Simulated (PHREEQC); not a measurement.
Model water analysis in mg/L, 25 °C, pH 3.99, pe 9: Na 718; K 0.294; Ca 686; Mg 45.3; Cl 455; S(6) as SO4 2670; Sr 105; Zn 124.

Cl is adjusted to close the charge balance.
Valence states are taken as typed.

Computed with PHREEQC (ion-association model, phreeqc.dat).

Give the saturation index SI = log(IAP/K) of Halite (NaCl), Celestite (SrSO4), Gypsum (CaSO4:2H2O), before anything precipitates. Which could form?

Halite -5.00; Celestite +1.01; Gypsum +0.10. Supersaturated: Celestite, Gypsum. (pH 3.99.)
